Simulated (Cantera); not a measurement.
Input (Python, Cantera) and output of one run.

```python
import numpy as np
import cantera as ct

gas_names = """
    C CF CF2 CF3 CF4 CH CHF3 CH2 CH2F2 CH3 CH3F CH4 C2 C2F2 C2F4 C2H C2HF C2H2,acetylene C2H2,vinylidene
    C2H3,vinyl C2H4 C2H5 C2H6 C3 C3H3,propargyl C3H4,allene C3H4,propyne C3H4,cyclo- C3H5,allyl
    C3H6,propylene C3H6,cyclo- C3H7,n-propyl C3H7,i-propyl C3H8 C4 C4H2 C4H4,1,3-cyclo- C4H6,butadiene
    C4H6,2-butyne C4H6,cyclo- C4H8,1-butene C4H8,cis2-buten C4H8,tr2-butene C4H8,isobutene C4H8,cyclo-
    C4H9,n-butyl C4H9,i-butyl C4H9,s-butyl C4H9,t-butyl C4H10,isobutane C4H10,n-butane C5 C5H6,1,3cyclo-
    C5H8,cyclo- C5H10,1-pentene C5H10,cyclo- C5H11,pentyl C5H11,t-pentyl C5H12,n-pentane C5H12,i-pentane
    CH3C(CH3)2CH3 C6H2 C6H5,phenyl C6H6 C6H10,cyclo- C6H12,1-hexene C6H12,cyclo- C6H13,n-hexyl
    C7H7,benzyl C7H8 C7H14,1-heptene C7H15,n-heptyl C7H16,n-heptane C8H8,styrene C8H10,ethylbenz
    C8H16,1-octene C8H17,n-octyl C8H18,isooctane C8H18,n-octane C9H19,n-nonyl C10H8,naphthale
    C10H21,n-decyl C12H9,o-bipheny C12H10,bipheny F F2 H HF H2 H2F2 H3F3 H4F4 H5F5 H6F6 H7F7 Si SiC SiC2
    SiC4H12 SiF SiF2 SiF3 SiF4 SiH SiHF3 SiH2 SiH2F2 SiH3 SiH3F SiH4 Si2 Si2C Si3
""".split()
cond_names = """
    C(gr) C6H6(L) C7H8(L) C8H18(L),n-octa Si(cr) Si(L) SiC(b)
""".split()


def load(file, names, dense=False):
    # The tables refer to 1 bar. Condensed volumes are neglected.
    table = {s.name: s for s in ct.Species.list_from_file(file)}
    out = []
    for n in names:
        d = dict(table[n].input_data)
        d["thermo"] = dict(d["thermo"], **{"reference-pressure": 1e5})
        if dense:
            d["equation-of-state"] = {"model": "constant-volume", "density": "1e6 g/cm^3"}
        out.append(ct.Species.from_dict(d))
    return out


gas = ct.Solution(thermo="ideal-gas", species=load("nasa_gas.yaml", gas_names))
cond = {s.name: ct.Solution(thermo="fixed-stoichiometry", species=[s], name=s.name)
        for s in load("nasa_condensed.yaml", cond_names, dense=True)}
atoms = {
    'SiF4': {'Si': 1, 'F': 4},
    'C2H2': {'C': 2, 'H': 2},
    'H2': {'H': 2},
}
top_T = {'C(gr)': 4500, 'SiC(b)': 3050}  # K; cautious upper limits of use, not melting points


def equilibrate(T, P, feed):
    n = {}
    for name, mol in feed.items():
        for a, k in atoms[name].items():
            n[a] = n.get(a, 0.0) + k * mol
    gas.TPX = T, P, n
    mass = sum(n.values()) * gas.mean_molecular_weight
    gas.equilibrate("TP")
    valid = [c for c in cond.values() if c.min_temp <= T <= top_T.get(c.name, c.max_temp)]
    mix = ct.Mixture([(gas, mass / gas.mean_molecular_weight)] + [(c, 0.0) for c in valid])
    mix.T, mix.P = T, P
    mix.equilibrate("TP", solver="vcs", rtol=1e-11, max_steps=5000)
    return mix


results = []
feed = {'SiF4': 1, 'C2H2': 0.25, 'H2': 5.1}  # mol
P = 2500  # Pa
for T in [1198, 1223, 1248, 1273, 1298, 1323, 1348, 1373, 1398, 1423, 1448]:
    mix = equilibrate(T, P, feed)
    results.append((T, P, feed, dict(zip(mix.species_names, mix.species_moles))))

top = {s: max(r[3][s] / sum(r[3][g] for g in gas_names) for r in results) for s in gas_names}
cols = sorted((s for s in top if top[s] > 0.001), key=lambda s: -top[s])[:7]
seen = [c for c in cond_names if any(r[3].get(c, 0) > 1e-12 for r in results)]
print("log10 of partial pressures in bar; condensed amounts in mol")
print(f"{'T/K':>10s}" + "".join(f"{s[:9]:>10s}" for s in cols + seen))
for T, P, feed, n in results:
    ng = sum(n[g] for g in gas_names)
    print(f"{T:10.4g}" + "".join(f"{np.log10(max(n[s] / ng * P / 1e5, 1e-99)):10.3f}" for s in cols)
          + "".join(f"{n.get(c, 0):10.4g}" for c in seen))
```

Output:

```
log10 of partial pressures in bar; condensed amounts in mol
       T/K        H2      SiF4        HF      SiF3     SiHF3     C(gr)
      1198    -1.678    -2.412    -4.210    -4.731    -4.372    0.4982
      1223    -1.678    -2.413    -4.133    -4.586    -4.331    0.4985
      1248    -1.678    -2.415    -4.057    -4.449    -4.293    0.4988
      1273    -1.679    -2.417    -3.981    -4.320    -4.260    0.4989
      1298    -1.679    -2.419    -3.905    -4.200    -4.232    0.4991
      1323    -1.679    -2.422    -3.830    -4.087    -4.207    0.4992
      1348    -1.680    -2.425    -3.757    -3.981    -4.186    0.4993
      1373    -1.681    -2.429    -3.684    -3.881    -4.169    0.4994
      1398    -1.681    -2.434    -3.612    -3.788    -4.154    0.4995
      1423    -1.682    -2.439    -3.541    -3.700    -4.142    0.4995
      1448    -1.683    -2.445    -3.472    -3.617    -4.133    0.4996
```

Cantera equilibrium calculation (NASA polynomials, part measured and part estimated; ideal gas, pure solids and liquids). The tables' values for SiF3, SiF2 are old estimates; treat these amounts as uncertain.
